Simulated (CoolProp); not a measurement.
A single-stage vapour-compression cycle with the fluid: evaporating at 217.15 K (dew point), condensing at 256.15 K (bubble point), superheat 10 K, subcooling 8 K, compressor efficiency 0.9, no pressure losses. The same conditions are run with several fluids, on thermodynamics alone (safety and materials aside).

The numbers come from the reference Helmholtz-energy equation of state of each fluid (R507A: Lemmon 2003; nitrous oxide: Lemmon 2006; R115: Lemmon 2016; R1234ze(E): Thol 2016; ammonia: Gao 2020; R125: Lemmon 2005) in CoolProp. Blends and air are pseudo-pure fits.

```json
[
 {"fluid": "R507A", "cooling COP": "4.48", "pressure ratio": "5.54", "discharge temperature (K)": "281.7", "refrigerating effect (kJ/kg)": "171", "volumetric capacity (kJ/m³)": "586"},
 {"fluid": "nitrous oxide", "cooling COP": "4.12", "pressure ratio": "3.86", "discharge temperature (K)": "318.7", "refrigerating effect (kJ/kg)": "286", "volumetric capacity (kJ/m³)": "3650"},
 {"fluid": "R115", "cooling COP": "4.50", "pressure ratio": "5.55", "discharge temperature (K)": "268.5", "refrigerating effect (kJ/kg)": "109", "volumetric capacity (kJ/m³)": "405"},
 {"fluid": "R1234ze(E)", "cooling COP": "4.56", "pressure ratio": "7.62", "discharge temperature (K)": "279.9", "refrigerating effect (kJ/kg)": "184", "volumetric capacity (kJ/m³)": "163"},
 {"fluid": "ammonia", "cooling COP": "4.12", "pressure ratio": "7.67", "discharge temperature (K)": "379.6", "refrigerating effect (kJ/kg)": "1320", "volumetric capacity (kJ/m³)": "339"},
 {"fluid": "R125", "cooling COP": "4.47", "pressure ratio": "5.58", "discharge temperature (K)": "276.5", "refrigerating effect (kJ/kg)": "140", "volumetric capacity (kJ/m³)": "618"}
]
```
